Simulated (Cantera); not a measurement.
Input: 1 mol CHF₃, 0.02 mol HCl, 2.7 mol F₂, equilibrated at 2898 K and 750 Torr.

These are equilibrium values from Cantera (NASA tables, ideal gas, pure condensed phases), not measurements of a reactor. Candidate condensed phases: C, C₆H₆, C₇H₈, C₈H₁₈; 118 gas species. Gases not in the tables: C₂F₆ and larger saturated fluorocarbons. The numbers say what is thermodynamically allowed, not how fast it happens.

Base state: F 0.674, HF 0.163, CF₄ 0.0885, CF₂ 0.0604, CF₃ 0.0102, Cl 0.00314, CF 0.000819, F₂ 8.93e-5 (mole fractions); condensed: gas only.

**Question.** What changes in the equilibrium state with this change: pressure from 750 Torr to 308 Torr?

**Answer.** 
```json
[
 {"species": "F", "before": "0.674", "after": "0.708"},
 {"species": "HF", "before": "0.163", "after": "0.146"},
 {"species": "CF₂", "before": "0.0604", "after": "0.104"},
 {"species": "CF₄", "before": "0.0885", "after": "0.0283"},
 {"species": "CF₃", "before": "0.0102", "after": "0.00755"},
 {"species": "CF", "before": "0.000819", "after": "0.00327"},
 {"species": "ClF", "before": "5.21e-5", "after": "2.03e-5"},
 {"species": "F₂", "before": "8.93e-5", "after": "4.05e-5"},
 {"species": "H", "before": "1.61e-5", "after": "3.35e-5"},
 {"species": "Cl", "before": "0.00314", "after": "0.00283"}
]
```

**Question.** What changes in the equilibrium state with this change: temperature from 2898 K to 948 K?

**Answer.** 
| species | before | after |
|---|---|---|
| F₂ | 8.93e-5 | 0.425 |
| HF | 0.163 | 0.269 |
| CF₄ | 0.0885 | 0.264 |
| F | 0.674 | 0.0371 |
| CF₂ | 0.0604 | <1e-9 |
| CF₃ | 0.0102 | <1e-9 |
| Cl | 0.00314 | 1.28e-9 |
| CF | 0.000819 | <1e-9 |
| ClF₃ | <1e-9 | 0.000144 |
| H | 1.61e-5 | <1e-9 |
